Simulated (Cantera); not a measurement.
A perfectly stirred reactor is fed with C₂H₆ : O₂ : N₂ = 1 : 8.14 : 30.6 (molar parts), at 16.8 atm; it is adiabatic with a 350 K inlet, and is followed from long to short residence time, starting on the burning branch (τ in s: 0.029, 0.011, 0.0045, 0.0017, 0.00068, 0.00027, 0.0001, 4.1e-05, 1.6e-05).

Model: GRI-Mech 3.0 (53 species, 325 reactions), integrated in Cantera. The pressure lies above the range GRI-Mech 3.0 was tuned for (to about 10 atm).

Problem. What does this change do: pressure from 16.8 atm to 0.533 atm?

Solution. 
| quantity | before | after |
|---|---|---|
| blow-out, bracketed by the residence times tried | burning at 11.0 ms, out at 4.50 ms | burning at 4.50 ms, out at 1.70 ms |
| x(C₂H₆) at τ = 29.0 ms | 3.50e-5 | 1.52e-5 |
| x(O₂) at τ = 29.0 ms | 0.117 | 0.116 |
| x(CH₃) at τ = 29.0 ms | 7.01e-7 | 3.12e-6 |
| x(C₂H₂) at τ = 29.0 ms | 8.07e-6 | 8.90e-7 |
| x(CO) at τ = 29.0 ms | 0.00222 | 0.00164 |
| x(C₂H₆) at τ = 0.680 ms | 0.0252 | 0.0252 |
| x(O₂) at τ = 0.680 ms | 0.205 | 0.205 |
| x(CH₃) at τ = 0.680 ms | <1e-12 | <1e-12 |
| x(C₂H₂) at τ = 0.680 ms | <1e-12 | <1e-12 |
| x(CO) at τ = 0.680 ms | <1e-12 | <1e-12 |

Problem. What does this change do: O2 8.14 to 6 parts?

Solution. 
```json
[
 {"quantity": "blow-out, bracketed by the residence times tried", "before": "burning at 11.0 ms, out at 4.50 ms", "after": "burning at 4.50 ms, out at 1.70 ms"},
 {"quantity": "x(C₂H₆) at τ = 29.0 ms", "before": "3.50e-5", "after": "1.45e-5"},
 {"quantity": "x(O₂) at τ = 29.0 ms", "before": "0.117", "after": "0.0664"},
 {"quantity": "x(CH₃) at τ = 29.0 ms", "before": "7.01e-7", "after": "5.49e-7"},
 {"quantity": "x(C₂H₂) at τ = 29.0 ms", "before": "8.07e-6", "after": "9.09e-6"},
 {"quantity": "x(CO) at τ = 29.0 ms", "before": "0.00222", "after": "0.00109"},
 {"quantity": "x(C₂H₆) at τ = 0.680 ms", "before": "0.0252", "after": "0.0266"},
 {"quantity": "x(O₂) at τ = 0.680 ms", "before": "0.205", "after": "0.160"},
 {"quantity": "x(CH₃) at τ = 0.680 ms", "before": "<1e-12", "after": "<1e-12"},
 {"quantity": "x(C₂H₂) at τ = 0.680 ms", "before": "<1e-12", "after": "<1e-12"},
 {"quantity": "x(CO) at τ = 0.680 ms", "before": "<1e-12", "after": "<1e-12"}
]
```
